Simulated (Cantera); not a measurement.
Cantera with NASA thermochemical tables; ideal gases at 1 bar, condensed phases pure. Values are per mole of reaction as written; species without (g) are pure solids or liquids, kept so even where they would boil at 1 bar.

### Question
Between 300 and 773 K, where is each reaction favourable under standard conditions?
- 2 NH4Cl + Sr = SrCl2 + 8 H(g) + 2 N(g)

### Answer
- 2 NH4Cl + Sr = SrCl2 + 8 H(g) + 2 N(g): ΔG° is 2161 kJ at 300 K and 1632 kJ at 773 K; it stays positive (K < 1). ΔH° is 2509 kJ and ΔS° 1134 J/K at 773 K.
